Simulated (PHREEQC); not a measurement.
PHREEQC input (ion-association model, wateq4f.dat):

```
SOLUTION 1
  temp 25
  units mol/kgw
  pH 7 charge
  Cl 0.0064
END
```

Output:

```
Initial solution 1.

-----------------------------Solution composition------------------------------

	Elements           Molality       Moles

	Cl                6.400e-03   6.400e-03

----------------------------Description of solution----------------------------

                                       pH  =   2.227      Charge balance
                                       pe  =   4.000
                        Activity of water  =   1.000
                 Ionic strength (mol/kgw)  =   6.400e-03
                       Mass of water (kg)  =   1.000e+00
                 Total alkalinity (eq/kg)  =  -6.400e-03
                       Temperature (°C)  =  25.00
                  Electrical balance (eq)  =   1.939e-14
 Percent error, 100*(Cat-|An|)/(Cat+|An|)  =   0.00
                               Iterations  =  10
                                  Total H  = 1.110188e+02
                                  Total O  = 5.550622e+01

----------------------------Distribution of species----------------------------

                                               Log       Log       Log    mole V
   Species          Molality    Activity  Molality  Activity     Gamma  cm³/mol

   H+              6.400e-03   5.932e-03    -2.194    -2.227    -0.033      0.00
   OH-             1.839e-12   1.687e-12   -11.735   -11.773    -0.037     (0)
   H2O             5.551e+01   9.998e-01     1.744    -0.000     0.000     18.07
Cl            6.400e-03
   Cl-             6.400e-03   5.874e-03    -2.194    -2.231    -0.037     (0)
H(0)          4.975e-16
   H2              2.487e-16   2.491e-16   -15.604   -15.604     0.001     (0)
O(0)          0.000e+00
   O2              0.000e+00   0.000e+00   -61.174   -61.173     0.001     (0)

------------------------------Saturation indices-------------------------------

  Phase               SI** log IAP   log K(298 K,   1 atm)

  H2(g)           -12.45    -15.60   -3.15  H2
  H2O(g)           -1.51     -0.00    1.51  H2O
  O2(g)           -58.28    -61.17   -2.89  O2

**For a gas, SI = log10(fugacity). Fugacity = pressure * phi / 1 atm.
  For ideal gases, phi = 1.
```

No solid was allowed to form. Rows of some solids may be left out of the saturation table. The pe isn't typed and stays at its default of 4, so the indices of metals, sulfur and redox gases mean little.
